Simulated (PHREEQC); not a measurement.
Dissolve 34 mmol/kgw SrCl2 and 17 mmol/kgw Na2SO4 at 25 °C. Closed to the air; pH follows from the charge balance.

All values are PHREEQC results (ion-association model, phreeqc.dat), not measurements.

Q: Give the saturation index SI = log(IAP/K) of Halite (NaCl), Celestite (SrSO4), before anything precipitates. Which could form?

A: Halite -4.45; Celestite +2.20. Supersaturated: Celestite.
